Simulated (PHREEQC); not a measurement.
Synthetic water in mg/L, 25 °C, pH 7.48, pe 0.7: Na 28.9; K 8.36; Ca 6.26; Mg 3.78; Cl 32.3; S(6) as SO4 11.7; Alkalinity as HCO3 56; Br 0.117; B 0.0102; Si as SiO2 1.28.

Valence states are taken as typed.

All values are PHREEQC results (ion-association model, phreeqc.dat), not measurements.

Task: Give the saturation index SI = log(IAP/K) of Quartz (SiO2), SiO2(a) (SiO2), before anything precipitates. Which could form?

Result: Quartz -0.69; SiO2(a) -1.96. All of them are undersaturated. (pH 7.48.)
